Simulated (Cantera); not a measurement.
Predominance diagram of K at 1075 K against the partial pressures of O₂ and SO₂ (log10, bar). Standard-state values (1 bar) from the NASA 1993 polynomials, evaluated with Cantera. Candidates: K(l), K₂S(s), K₂SO₄(s). Only these pure phases compete in this equilibrium. Not in the tables: pyrosulfates.

Problem. Which phase is stable at these pairs, and which metal-bearing vapour leads over it? (-11.5, -13.1); (1, -7.5); (-7.3, -9.4); (-9.4, -7.5); (-3.2, -13.1); (-1.1, -7.5); (-26, -13.1)

Solution. 
```tsv
log p(O₂)	log p(SO₂)	phase	chief vapour	log p (bar)
-11.5	-13.1	K₂SO₄(s)	K	-4.8
1	-7.5	K₂SO₄(s)	K₂SO₄	-7.7
-7.3	-9.4	K₂SO₄(s)	K₂SO₄	-7.7
-9.4	-7.5	K₂SO₄(s)	K₂SO₄	-7.7
-3.2	-13.1	K₂SO₄(s)	K₂SO₄	-7.7
-1.1	-7.5	K₂SO₄(s)	K₂SO₄	-7.7
-26	-13.1	K₂S(s)	K	-6.6
```
